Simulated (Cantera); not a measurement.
Cantera run:

```python
import numpy as np
import cantera as ct

gas_names = """
    H HNO HNO2 HNO3 HO2 H2 H2O H2O2 N NH NH2 NH3 NH2OH NO NO2 NO3 N2 N2H2 N2H4 N2O O OH O2 O3 Si SiH
    SiH2 SiH3 SiH4 SiN SiO SiO2 Si2 Si2N Si3
""".split()
cond_names = """
    H2O(s) H2O(L) Si(cr) Si(L) SiO2(Lqz) SiO2(hqz) SiO2(L) Si2N2O(s) Si3N4(a)
""".split()


# ... load() reads the species with a 1 bar reference pressure and builds the phases ...
atoms = {
    'Si3N4': {'Si': 3, 'N': 4},
    'H2O': {'H': 2, 'O': 1},
}
top_T = {'Si2N2O(s)': 2100, 'Si3N4(a)': 2400}  # K; cautious upper limits of use, not melting points


# ... equilibrate(T, P, feed) seeds the gas with the atoms and calls Mixture.equilibrate('TP', solver="vcs", rtol=1e-11, max_steps=5000) ...
results = []
feed = {'Si3N4': 1, 'H2O': 5.9}  # mol
for P in [1, 3.6, 13, 46, 170, 600, 2200, 7700, 28000, 100000]:
    for T in [1325, 1375, 1425, 1475, 1525, 1575, 1625, 1675, 1725, 1775, 1825, 1875, 1925]:
        mix = equilibrate(T, P, feed)
        results.append((T, P, feed, dict(zip(mix.species_names, mix.species_moles))))

for T, P, feed, n in results:
    print(f"{T:7g} {P:10.4g}  " + (" + ".join(c for c in cond_names if n.get(c, 0) > 1e-12) or "gas only"))
```

It prints:

```
   1325          1  SiO2(hqz)
   1375          1  SiO2(hqz)
   1425          1  SiO2(hqz)
   1475          1  SiO2(hqz)
   1525          1  SiO2(hqz)
   1575          1  SiO2(hqz)
   1625          1  SiO2(hqz)
   1675          1  SiO2(hqz)
   1725          1  SiO2(L)
   1775          1  SiO2(L)
   1825          1  gas only
   1875          1  gas only
   1925          1  gas only
   1325        3.6  SiO2(hqz)
   1375        3.6  SiO2(hqz)
   1425        3.6  SiO2(hqz)
   1475        3.6  SiO2(hqz)
   1525        3.6  SiO2(hqz)
   1575        3.6  SiO2(hqz)
   1625        3.6  SiO2(hqz)
   1675        3.6  SiO2(hqz)
   1725        3.6  SiO2(L)
   1775        3.6  SiO2(L)
   1825        3.6  SiO2(L)
   1875        3.6  SiO2(L)
   1925        3.6  gas only
   1325         13  SiO2(hqz) + Si2N2O(s)
   1375         13  SiO2(hqz)
   1425         13  SiO2(hqz)
   1475         13  SiO2(hqz)
   1525         13  SiO2(hqz)
   1575         13  SiO2(hqz)
   1625         13  SiO2(hqz)
   1675         13  SiO2(hqz)
   1725         13  SiO2(L)
   1775         13  SiO2(L)
   1825         13  SiO2(L)
   1875         13  SiO2(L)
   1925         13  SiO2(L)
   1325         46  SiO2(hqz) + Si2N2O(s)
   1375         46  SiO2(hqz) + Si2N2O(s)
   1425         46  SiO2(hqz) + Si2N2O(s)
   1475         46  SiO2(hqz)
   1525         46  SiO2(hqz)
   1575         46  SiO2(hqz)
   1625         46  SiO2(hqz)
   1675         46  SiO2(hqz)
   1725         46  SiO2(L)
   1775         46  SiO2(L)
   1825         46  SiO2(L)
   1875         46  SiO2(L)
   1925         46  SiO2(L)
   1325        170  SiO2(hqz) + Si2N2O(s)
   1375        170  SiO2(hqz) + Si2N2O(s)
   1425        170  SiO2(hqz) + Si2N2O(s)
   1475        170  SiO2(hqz) + Si2N2O(s)
   1525        170  SiO2(hqz)
   1575        170  SiO2(hqz)
   1625        170  SiO2(hqz)
   1675        170  SiO2(hqz)
   1725        170  SiO2(L)
   1775        170  SiO2(L)
   1825        170  SiO2(L)
   1875        170  SiO2(L)
   1925        170  SiO2(L)
   1325        600  SiO2(hqz) + Si2N2O(s)
   1375        600  SiO2(hqz) + Si2N2O(s)
   1425        600  SiO2(hqz) + Si2N2O(s)
   1475        600  SiO2(hqz) + Si2N2O(s)
   1525        600  SiO2(hqz) + Si2N2O(s)
   1575        600  SiO2(hqz)
   1625        600  SiO2(hqz)
   1675        600  SiO2(hqz)
   1725        600  SiO2(L)
   1775        600  SiO2(L)
   1825        600  SiO2(L)
   1875        600  SiO2(L)
   1925        600  SiO2(L)
   1325       2200  SiO2(hqz) + Si2N2O(s)
   1375       2200  SiO2(hqz) + Si2N2O(s)
   1425       2200  SiO2(hqz) + Si2N2O(s)
   1475       2200  SiO2(hqz) + Si2N2O(s)
   1525       2200  SiO2(hqz) + Si2N2O(s)
   1575       2200  SiO2(hqz) + Si2N2O(s)
   1625       2200  SiO2(hqz) + Si2N2O(s)
   1675       2200  SiO2(hqz)
   1725       2200  SiO2(L)
   1775       2200  SiO2(L)
   1825       2200  SiO2(L)
   1875       2200  SiO2(L)
   1925       2200  SiO2(L)
   1325       7700  SiO2(hqz) + Si2N2O(s)
   1375       7700  SiO2(hqz) + Si2N2O(s)
   1425       7700  SiO2(hqz) + Si2N2O(s)
   1475       7700  SiO2(hqz) + Si2N2O(s)
   1525       7700  SiO2(hqz) + Si2N2O(s)
   1575       7700  SiO2(hqz) + Si2N2O(s)
   1625       7700  SiO2(hqz) + Si2N2O(s)
   1675       7700  SiO2(hqz) + Si2N2O(s)
   1725       7700  SiO2(L)
   1775       7700  SiO2(L)
   1825       7700  SiO2(L)
   1875       7700  SiO2(L)
   1925       7700  SiO2(L)
   1325    2.8e+04  SiO2(hqz) + Si2N2O(s)
   1375    2.8e+04  SiO2(hqz) + Si2N2O(s)
   1425    2.8e+04  SiO2(hqz) + Si2N2O(s)
   1475    2.8e+04  SiO2(hqz) + Si2N2O(s)
   1525    2.8e+04  SiO2(hqz) + Si2N2O(s)
   1575    2.8e+04  SiO2(hqz) + Si2N2O(s)
   1625    2.8e+04  SiO2(hqz) + Si2N2O(s)
   1675    2.8e+04  SiO2(hqz) + Si2N2O(s)
   1725    2.8e+04  SiO2(L) + Si2N2O(s)
   1775    2.8e+04  SiO2(L) + Si2N2O(s)
   1825    2.8e+04  SiO2(L)
   1875    2.8e+04  SiO2(L)
   1925    2.8e+04  SiO2(L)
   1325      1e+05  SiO2(hqz) + Si2N2O(s)
   1375      1e+05  SiO2(hqz) + Si2N2O(s)
   1425      1e+05  SiO2(hqz) + Si2N2O(s)
   1475      1e+05  SiO2(hqz) + Si2N2O(s)
   1525      1e+05  SiO2(hqz) + Si2N2O(s)
   1575      1e+05  SiO2(hqz) + Si2N2O(s)
   1625      1e+05  SiO2(hqz) + Si2N2O(s)
   1675      1e+05  SiO2(hqz) + Si2N2O(s)
   1725      1e+05  SiO2(L) + Si2N2O(s)
   1775      1e+05  SiO2(L) + Si2N2O(s)
   1825      1e+05  SiO2(L) + Si2N2O(s)
   1875      1e+05  SiO2(L) + Si2N2O(s)
   1925      1e+05  SiO2(L)
```

Method: chemical equilibrium by Gibbs-energy minimisation in Cantera with the NASA 1993 tables (ideal gas, pure condensed phases). Mutual solubility and eutectic melting of coexisting phases are not modelled. The tables hold silica as quartz up to 1696 K and as liquid above; real silica turns to tridymite and cristobalite and melts near 1996 K. Gases not in the tables: Si(OH)4.
